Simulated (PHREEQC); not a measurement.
PHREEQC input (ion-association model, wateq4f.dat):

```
SOLUTION 1
  temp 20
  units mol/kgw
  pH 7 charge
  N(5) 0.00055
  Na 0.00055
END
```

Output (species under 1e-08 mol/kgw left out):

```
Initial solution 1.

-----------------------------Solution composition------------------------------

	Elements           Molality       Moles

	N(5)              5.500e-04   5.500e-04
	Na                5.500e-04   5.500e-04

----------------------------Description of solution----------------------------

                                       pH  =   7.084      Charge balance
                                       pe  =   4.000
                        Activity of water  =   1.000
                 Ionic strength (mol/kgw)  =   5.501e-04
                       Mass of water (kg)  =   1.000e+00
                 Total alkalinity (eq/kg)  =  -4.428e-20
                       Temperature (°C)  =  20.00
                  Electrical balance (eq)  =  -1.004e-18
 Percent error, 100*(Cat-|An|)/(Cat+|An|)  =  -0.00
                               Iterations  =   3
                                  Total H  = 1.110124e+02
                                  Total O  = 5.550787e+01

----------------------------Distribution of species----------------------------

                                               Log       Log       Log    mole V
   Species          Molality    Activity  Molality  Activity     Gamma  cm³/mol

   H+              8.457e-08   8.244e-08    -7.073    -7.084    -0.011      0.00
   OH-             8.457e-08   8.235e-08    -7.073    -7.084    -0.012     (0)
   H2O             5.551e+01   1.000e+00     1.744    -0.000     0.000     18.05
N(5)          5.500e-04
   NO3-            5.500e-04   5.355e-04    -3.260    -3.271    -0.012     (0)
Na            5.500e-04
   Na+             5.500e-04   5.357e-04    -3.260    -3.271    -0.011     (0)

------------------------------Saturation indices-------------------------------

  Phase               SI** log IAP   log K(293 K,   1 atm)

  H2(g)           -22.17    -25.30   -3.13  H2
  H2O(g)           -1.64     -0.00    1.64  H2O
  O2(g)           -40.58    -43.43   -2.85  O2

**For a gas, SI = log10(fugacity). Fugacity = pressure * phi / 1 atm.
  For ideal gases, phi = 1.
```

This is a speciation only: nothing precipitates in the calculation. Rows of some solids may be left out of the saturation table. The pe isn't typed and stays at its default of 4, so the indices of metals, sulfur and redox gases mean little.
